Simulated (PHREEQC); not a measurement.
A made-up water analysis in mmol/kgw, 60 °C, pH 7.65:

```json
[
 {"constituent": "Na", "mmol/kgw": "78.8"},
 {"constituent": "K", "mmol/kgw": "4.44"},
 {"constituent": "Ca", "mmol/kgw": "0.117"},
 {"constituent": "Mg", "mmol/kgw": "2.54"},
 {"constituent": "Cl", "mmol/kgw": "59.7"},
 {"constituent": "S(6)", "mmol/kgw": "16.2"},
 {"constituent": "Alkalinity (meq/kgw)", "mmol/kgw": "0.0507"},
 {"constituent": "Ba", "mmol/kgw": "0.02"}
]
```

Valence states are taken as typed.

Model: Pitzer model, pitzer.dat, run in PHREEQC.

Each row changes one thing in this solution. No solid was allowed to form.

| case | ionic strength (mol/kgw) | HCO3- (mol/kgw) | CO2 (mol/kgw) | MgOH+ (mol/kgw) | CO3-2 (mol/kgw) | MgCO3 (mol/kgw) | SI of Barite (BaSO4) | SI of Gypsum (CaSO4:2H2O) |
|---|---|---|---|---|---|---|---|---|
| as made | 0.109 | 4.31e-5 | 1.46e-6 | 9.30e-7 | 3.60e-7 | 1.09e-7 | +2.01 | -2.19 |
| Ba from 0.02 to 0.01 mmol/kgw | 0.109 | 4.31e-5 | 1.46e-6 | 9.30e-7 | 3.60e-7 | 1.09e-7 | +1.71 | -2.19 |
| all concentrations times 3 at the same typed pH | 0.328 | 0.000139 | 3.84e-6 | 1.98e-6 | 1.70e-6 | 5.99e-7 | +2.47 | -1.67 |
| pH from 7.65 to 7.95 at the same alkalinity | 0.109 | 3.57e-5 | 6.06e-7 | 1.86e-6 | 5.96e-7 | 1.80e-7 | +2.01 | -2.19 |

Species that the database lacks are ignored. Some of these states are supersaturated (in Barite, for instance). Constants without temperature data keep their 25 °C values here.
